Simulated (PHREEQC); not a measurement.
Part of a PHREEQC output (ion-association model, wateq4f.dat) (species under 1e-09 mol/kgw left out):

```
Initial solution 1.

-----------------------------Solution composition------------------------------

	Elements           Molality       Moles

	B                 2.200e-01   2.200e-01
	C(4)              1.434e-05   1.434e-05  Equilibrium with CO2(g)
	Cl                9.200e-05   9.200e-05
	K                 1.072e-03   1.072e-03
	P                 4.900e-04   4.900e-04
	S(-2)             3.200e-02   3.200e-02

----------------------------Description of solution----------------------------

                                       pH  =   5.105      Charge balance
                                       pe  =   4.000
                        Activity of water  =   0.996
                 Ionic strength (mol/kgw)  =   1.084e-03
                       Mass of water (kg)  =   1.000e+00
                 Total alkalinity (eq/kg)  =   4.900e-04
                       Total CO2 (mol/kg)  =   1.434e-05
                       Temperature (°C)  =  25.00
                  Electrical balance (eq)  =  -5.581e-16
 Percent error, 100*(Cat-|An|)/(Cat+|An|)  =  -0.00
                               Iterations  =  18
                                  Total H  = 1.117369e+02
                                  Total O  = 5.616821e+01

----------------------------Distribution of species----------------------------

                                               Log       Log       Log    mole V
   Species          Molality    Activity  Molality  Activity     Gamma  cm³/mol

   H+              8.132e-06   7.850e-06    -5.090    -5.105    -0.015      0.00
   OH-             1.318e-09   1.270e-09    -8.880    -8.896    -0.016     (0)
   H2O             5.551e+01   9.957e-01     1.744    -0.002     0.000     18.07
B             2.200e-01
   H3BO3           2.200e-01   2.200e-01    -0.658    -0.658     0.000     (0)
   H2BO3-          1.675e-05   1.613e-05    -4.776    -4.792    -0.016     (0)
C(4)          1.434e-05
   CO2             1.355e-05   1.355e-05    -4.868    -4.868     0.000     (0)
   HCO3-           7.931e-07   7.646e-07    -6.101    -6.117    -0.016     (0)
Cl            9.200e-05
   Cl-             9.200e-05   8.864e-05    -4.036    -4.052    -0.016     (0)
K             1.072e-03
   K+              1.072e-03   1.033e-03    -2.970    -2.986    -0.016     (0)
   KHPO4-          7.728e-09   7.450e-09    -8.112    -8.128    -0.016     (0)
P             4.900e-04
   H2PO4-          4.852e-04   4.678e-04    -3.314    -3.330    -0.016     (0)
   HPO4-2          4.284e-06   3.700e-06    -5.368    -5.432    -0.064     (0)
   H3PO4           5.405e-07   5.406e-07    -6.267    -6.267     0.000     (0)
   KHPO4-          7.728e-09   7.450e-09    -8.112    -8.128    -0.016     (0)
S(-2)         3.200e-02
   H2S             3.152e-02   3.153e-02    -1.501    -1.501     0.000     (0)
   HS-             4.768e-04   4.594e-04    -3.322    -3.338    -0.016     (0)

------------------------------Saturation indices-------------------------------

  Phase               SI** log IAP   log K(298 K,   1 atm)

  CO2(g)           -3.40     -4.87   -1.47  CO2
  H2(g)           -18.21    -21.36   -3.15  H2
  H2O(g)           -1.51     -0.00    1.51  H2O
  H2S(g)           -0.50     -1.50   -1.00  H2S
  O2(g)           -46.77    -49.66   -2.89  O2
  Sulfur           11.88     -3.15  -15.03  S

**For a gas, SI = log10(fugacity). Fugacity = pressure * phi / 1 atm.
  For ideal gases, phi = 1.
```

Task: What share of the S does its main species hold, and what mean charge does dissolved S carry?

Result: H2S holds 99 % of the S; over all its species the charge per S is -0.01.

Precipitation was switched off in this run. H3PO4, which wateq4f.dat lacks, is added to it with the constant of phreeqc.dat. The polysulfide entries of wateq4f.dat were taken out for this run. Rows of some solids may be left out of the saturation table. The pe isn't typed and stays at its default of 4, so the indices of metals, sulfur and redox gases mean little.
